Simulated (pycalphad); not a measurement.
## Phase fractions of Ti-8.106Si (wt.%)

Computed with pycalphad from the COST 507 light-alloy database (1999), at 1 atm. These are 1990s assessments: newer ones move some temperatures and phases. Amounts are mole fractions of atoms. Diffusion is slow at the low end, where real alloys seldom reach equilibrium.

| T (K) | liquid | bcc | SI3TI5 | SITI3 | hcp |
|---|---|---|---|---|---|
| 1700 | 1.000 | - | - | - | - |
| 1600 | - | … | … | - | - |
| 1500 | - | 0.717 | 0.283 | - | - |
| 1400 | - | 0.548 | - | 0.452 | - |
| 1300 | - | 0.526 | - | 0.474 | - |
| 1200 | - | … | - | … | - |
| 1100 | - | - | - | 0.514 | 0.486 |
| 1000 | - | - | - | 0.514 | 0.486 |
| 900 | - | - | - | 0.515 | 0.485 |
| 800 | - | - | - | 0.515 | 0.485 |
| 700 | - | - | - | 0.516 | 0.484 |
| 600 | - | - | - | 0.517 | 0.483 |
| 500 | - | - | - | 0.518 | 0.482 |

**Question.** Some entries are withheld; supply them.

**Answer.** 
- 1600, bcc: 0.732
- 1600, SI3TI5: 0.268
- 1200, bcc: 0.508
- 1200, SITI3: 0.492

Database names, with the compositions (at.%) that they take in these runs: SI3TI5: Ti 64 Si 36; SITI3: Ti 75 Si 25.
